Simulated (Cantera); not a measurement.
A closed system holds: 1 mol (CH3)2SiCl2, a varied amount of H2, equilibrated at 75.0 Torr.

These are equilibrium values from Cantera (NASA tables, ideal gas, pure condensed phases), not measurements of a reactor. Candidate condensed phases: C, C6H6, C7H8, C8H18, Si, SiC; 109 gas species. The feed counts by its element totals alone. The tables' values for SiCl3 are old estimates. Kinetics and transport are ignored.

**Question.** What condenses at these points (T in K, n(H2) in mol): (1925, 1200); (2525, 59); (1525, 510); (1325, 77); (2125, 300); (2325, 77); (2525, 130)?

**Answer.** 
```
T (K)  n(H2) in mol  condensed phases  Si condensed (%)
-----  ------------  ----------------  ----------------
1925           1200               SiC              98.4
2525             59                 C               0.0
1525            510           C + SiC             100.0
1325             77           C + SiC              99.9
2125            300           C + SiC              93.1
2325             77           C + SiC              76.0
2525            130          gas only               0.0
```
